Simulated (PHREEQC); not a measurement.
Solution (25 °C): 0.0035 mol (CH3)4NF and 4.2e-05 mol NaH2PO4 per kg of water. Closed to the air; pH follows from the charge balance.

The numbers come from PHREEQC with the ion-association model, phreeqc.dat.

* **pH**: 6.16
* **ionic strength**: 0.00355 mol/kgw

| species | molality | activity | log γ |
|---|---|---|---|
| (CH3)4N+ | 0.00350 | 0.00328 | -0.028 |
| F- | 0.00350 | 0.00328 | -0.028 |
| Na+ | 4.19e-5 | 3.93e-5 | -0.028 |
| H2PO4- | 3.79e-5 | 3.55e-5 | -0.027 |
| HPO4-2 | 4.14e-6 | 3.21e-6 | -0.111 |
| HF | 3.38e-6 | 3.38e-6 | 0.000 |
| H+ | 7.30e-7 | 6.88e-7 | -0.026 |
| NaF | 7.40e-8 | 7.41e-8 | 0.000 |
| HF2- | 4.53e-8 | 4.24e-8 | -0.028 |
| OH- | 1.57e-8 | 1.47e-8 | -0.028 |
| H3PO4 | 3.60e-9 | 3.60e-9 | 0.000 |

No solid was allowed to form. (CH3)4N+ isn't in the database: it is added as a free cation with an ion size of 4 Å.
